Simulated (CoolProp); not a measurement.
The fluid at 298.15 K and 1.38 MPa flows at 2.4 m/s in a round tube of 50 mm bore and 0.25 µm roughness, fully developed (64/Re and Nu = 3.66 if laminar; Colebrook and Gnielinski if turbulent). The same conditions are run with several fluids, on thermodynamics alone (safety and materials aside).

Model: reference Helmholtz-energy equation of state of each fluid (c-C4F8 (RC318): Platzer 1990; methanol: de Reuck 1993; R1234ze(E): Thol 2016; n-decane: Lemmon 2006; n-pentane: Thol 2019), in CoolProp. The equations of Platzer and Polt are older, rougher fits.

Task: Rank c-C4F8 (RC318), methanol, R1234ze(E), n-decane, n-pentane by Reynolds number, highest first.

Result: R1234ze(E) (732000), c-C4F8 (RC318) (485000), n-pentane (408000), methanol (172000), n-decane (101000)

```json
[
 {"fluid": "c-C4F8 (RC318)", "Darcy friction factor": "0.0133", "pressure drop (Pa/m)": "1150", "heat-transfer coefficient (W/(m² K))": "2960", "mass flow (kg/h)": "25500"},
 {"fluid": "methanol", "Darcy friction factor": "0.0161", "pressure drop (Pa/m)": "732", "heat-transfer coefficient (W/(m² K))": "3840", "mass flow (kg/h)": "13400"},
 {"fluid": "R1234ze(E)", "Darcy friction factor": "0.0124", "pressure drop (Pa/m)": "833", "heat-transfer coefficient (W/(m² K))": "3600", "mass flow (kg/h)": "19800"},
 {"fluid": "n-decane", "Darcy friction factor": "0.0180", "pressure drop (Pa/m)": "753", "heat-transfer coefficient (W/(m² K))": "2140", "mass flow (kg/h)": "12300"},
 {"fluid": "n-pentane", "Darcy friction factor": "0.0137", "pressure drop (Pa/m)": "492", "heat-transfer coefficient (W/(m² K))": "3390", "mass flow (kg/h)": "10600"}
]
```

Transport values come from each fluid's own correlations; those of c-C4F8 (RC318), R1234ze(E), n-pentane are estimates that may be off by 10 % or more.
